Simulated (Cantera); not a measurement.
An isothermal, constant-pressure homogeneous reactor starts with C2H6 : O2 : N2 = 0.0063 : 0.0068 : 1 (molar parts), equivalence ratio 3.2, at 900 K and 12000 Torr. Integrator tolerance rtol = 1e-08.

Cantera simulation using GRI-Mech 3.0 (53 species, 325 reactions); the numbers are that mechanism's predictions, not measurements. The pressure lies above the range GRI-Mech 3.0 was tuned for (to about 10 atm). Below about 1000 K GRI-Mech 3.0 lacks low-temperature oxidation paths.

Q: What does this change do: temperature 900 to 1600 K?

A: 
```
quantity                                              before                                      after
-----------------  -----------------------------------------  -----------------------------------------
x(C2H6) at 20.0 s   0.000448 (gas-phase equilibrium 2.76e-8)     1.75e-8 (gas-phase equilibrium <1e-12)
x(O2) at 20.0 s      1.16e-10 (gas-phase equilibrium <1e-12)      <1e-12 (gas-phase equilibrium <1e-12)
x(H) at 20.0 s     1.28e-11 (gas-phase equilibrium 3.29e-12)    1.72e-6 (gas-phase equilibrium 1.81e-6)
x(C2H) at 20.0 s       <1e-12 (gas-phase equilibrium <1e-12)    1.51e-10 (gas-phase equilibrium <1e-12)
x(CH3) at 20.0 s   9.47e-10 (gas-phase equilibrium 9.57e-12)   5.49e-7 (gas-phase equilibrium 6.15e-11)
x(CO2) at 20.0 s    0.000272 (gas-phase equilibrium 0.00194)  0.000384 (gas-phase equilibrium 0.000181)
```
